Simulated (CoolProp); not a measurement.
A single-stage vapour-compression cycle with the fluid: evaporating at 221.15 K (dew point), condensing at 254.15 K (bubble point), superheat 8 K, subcooling 5 K, compressor efficiency 0.8, no pressure losses. The same conditions are run with several fluids, on thermodynamics alone (safety and materials aside).

Values from CoolProp's reference Helmholtz-energy equation of state of each fluid (isobutane: Bücker 2006; C3F8 (R218): Lemmon 2006; R13: Platzer 1990; 1-butene: Lemmon 2005; sulfur dioxide: Gao 2016; nitrous oxide: Lemmon 2006). The equations of Platzer and Polt are older, rougher fits.

```tsv
fluid	cooling COP	pressure ratio	discharge temperature (K)	refrigerating effect (kJ/kg)	volumetric capacity (kJ/m³)
isobutane	4.93	5.04	279.1	350	?
C3F8 (R218)	4.72	?	259.5	?	433
R13	4.55	3.03	280.1	110	2580
1-butene	?	?	287.7	385	126
sulfur dioxide	4.55	?	367.8	392	?
nitrous oxide	4.47	3.09	311.8	284	4270
```

Q: What belongs in the gaps?

A: 
- isobutane, volumetric capacity (kJ/m³): 162
- C3F8 (R218), pressure ratio: 4.41
- C3F8 (R218), refrigerating effect (kJ/kg): 88.7
- 1-butene, cooling COP: 4.92
- 1-butene, pressure ratio: 5.43
- sulfur dioxide, pressure ratio: 6.60
- sulfur dioxide, volumetric capacity (kJ/m³): 134
